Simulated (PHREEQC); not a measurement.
PHREEQC input (ion-association model, phreeqc.dat):

```
SOLUTION 1
  temp 40
  units mmol/kgw
  pH 7 charge
END
USE solution 1
INCREMENTAL_REACTIONS true
KINETICS 1
  Quartz
    -formula SiO2
    -m0 0.056
    -parms 55 1
  -steps 40000 23400 36600 59000 93000 148000 234000 366000 590000 930000 1.48e+06 2.34e+06 3.66e+06 5.9e+06 9.3e+06 1.48e+07
  -cvode true
EQUILIBRIUM_PHASES 1
  CO2(g) -0.5 10
  O2(g) -0.68 10
SELECTED_OUTPUT 1
  -reset false
  -pH true
  -pe true
  -ionic_strength true
  -water true
  -kinetic_reactants Quartz
  -totals C Si C(-4) C(4)
  -molalities H+ H4SiO4 CO3-2 OH- O2 HCO3- CO2 (CO2)2 H3SiO4- H2SiO4-2
  -saturation_indices Quartz
PRINT
  -reset false
END
```

Selected output (columns that matter, 16 of 16 rows; time (s) added in front):

```
time (s)	Si	m_H4SiO4	si_Quartz	k_Quartz	dk_Quartz
40000	1.4245e-08	1.4245e-08	-4.0761	0.056	-1.4245e-08
63400	2.2578e-08	2.2578e-08	-3.8761	0.056	-8.333e-09
100000	3.561e-08	3.561e-08	-3.6782	0.056	-1.3033e-08
159000	5.6616e-08	5.6616e-08	-3.4768	0.056	-2.1006e-08
252000	8.972e-08	8.972e-08	-3.2769	0.056	-3.3104e-08
400000	1.4238e-07	1.4238e-07	-3.0763	0.056	-5.2664e-08
634000	2.256e-07	2.256e-07	-2.8764	0.056	-8.3221e-08
1e+06	3.5567e-07	3.5567e-07	-2.6787	0.056	-1.3007e-07
1.59e+06	5.6512e-07	5.6512e-07	-2.4776	0.055999	-2.0945e-07
2.52e+06	8.9474e-07	8.9474e-07	-2.2781	0.055999	-3.2962e-07
4e+06	1.418e-06	1.418e-06	-2.0781	0.055999	-5.2325e-07
6.34e+06	2.2419e-06	2.2419e-06	-1.8791	0.055998	-8.2396e-07
1e+07	3.5226e-06	3.5226e-06	-1.6829	0.055996	-1.2807e-06
1.59e+07	5.5667e-06	5.5667e-06	-1.4842	0.055994	-2.0441e-06
2.52e+07	8.7379e-06	8.7378e-06	-1.2884	0.055991	-3.1712e-06
4e+07	1.3659e-05	1.3659e-05	-1.0944	0.055986	-4.9208e-06
```

Constants without temperature data keep their 25 °C values here.
